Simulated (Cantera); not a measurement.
Input (Python, Cantera):

```python
import numpy as np
import cantera as ct

gas = ct.Solution("gri30.yaml")
gas.TPX = 1550, 100000, {'C2H4': 0.026, 'O2': 0.0039, 'N2': 1}
reactor = ct.IdealGasConstPressureReactor(gas, energy="off", clone=False)
net = ct.ReactorNet([reactor])
net.rtol, net.atol = 1e-08, 1e-18
show = ['C2H4', 'O2', 'O', 'H2O2', 'NO', 'H2']
times = np.geomspace(5e-05, 2, 13)

steps = ct.SolutionArray(gas, extra=["t"])
rows = []
print(f"{'t/s':>10s}{'T/K':>9s}{'P/Pa':>11s}" + "".join(f"{s:>11s}" for s in show))
for t in times:
    while net.time < t:
        t_next = net.step()
        steps.append(gas.state, t=t_next)
    rows.append([np.interp(t, steps.t, y) for y in (steps.T, steps.P, *steps(*show).X.T)])
    print(f"{t:10.3e}{rows[-1][0]:9.1f}{rows[-1][1]:11.4g}" + "".join(f"{x:11.3e}" for x in rows[-1][2:]))
rate = np.gradient(steps.T, steps.t)
print("integrator steps:", len(steps.t))
if steps.T.max() > steps.T[0] + 200:
    print(f"time of steepest temperature rise: {steps.t[rate.argmax()]:.4e} s")
gas.TPX = 1550, 100000, {'C2H4': 0.026, 'O2': 0.0039, 'N2': 1}
gas.equilibrate("TP")
print(f"equilibrium (TP): T = {gas.T:.1f} K  " + "  ".join(f"{s} {gas[s].X[0]:.3e}" for s in show))
```

Result:

```
       t/s      T/K       P/Pa       C2H4         O2          O       H2O2         NO         H2
 5.000e-05   1550.0      1e+05  2.521e-02  3.786e-03  9.088e-09  7.588e-13  3.607e-14  3.124e-05
 1.209e-04   1550.0      1e+05  2.501e-02  3.760e-03  3.653e-07  1.114e-09  1.666e-11  2.070e-04
 2.924e-04   1550.0      1e+05  1.513e-02  2.050e-03  1.329e-06  1.144e-08  2.028e-07  9.308e-03
 7.071e-04   1550.0      1e+05  6.305e-03  8.838e-04  1.617e-07  2.366e-09  2.533e-07  1.752e-02
 1.710e-03   1550.0      1e+05  1.884e-03  4.347e-04  3.279e-08  6.919e-10  2.209e-07  2.149e-02
 4.135e-03   1550.0      1e+05  4.090e-04  2.132e-04  7.783e-09  2.429e-10  1.947e-07  2.277e-02
 1.000e-02   1550.0      1e+05  1.268e-04  9.342e-05  1.776e-09  8.660e-11  1.755e-07  2.297e-02
 2.418e-02   1550.0      1e+05  9.177e-05  3.311e-05  3.493e-10  2.517e-11  1.615e-07  2.297e-02
 5.848e-02   1550.0      1e+05  8.731e-05  7.337e-06  5.279e-11  4.805e-12  1.492e-07  2.298e-02
 1.414e-01   1550.0      1e+05  8.678e-05  4.130e-07  2.846e-12  2.587e-13  1.321e-07  2.305e-02
 3.420e-01   1550.0      1e+05  8.713e-05  5.068e-10  2.114e-13  4.638e-16  1.010e-07  2.320e-02
 8.270e-01   1550.0      1e+05  8.797e-05  7.250e-15  1.972e-13  1.293e-16  5.396e-08  2.352e-02
 2.000e+00   1550.0      1e+05  8.954e-05  5.429e-15  1.728e-13  9.849e-17  1.342e-08  2.411e-02
integrator steps: 1618
equilibrium (TP): T = 1550.0 K  C2H4 2.117e-05  O2 1.057e-25  O 2.560e-18  H2O2 2.235e-28  NO 1.199e-15  H2 2.796e-02
```

Computed with Cantera and GRI-Mech 3.0 (53 species, 325 reactions). GRI-Mech 3.0 was tuned for natural gas; its chemistry of ethylene as a main component is partial and can be far from experiment. GRI-Mech 3.0 stops at C3 and has no aromatics, soot or wall deposition, so with more carbon than oxygen in the feed, carbon stays in small species such as C2H2 where larger ones or solid carbon would form.
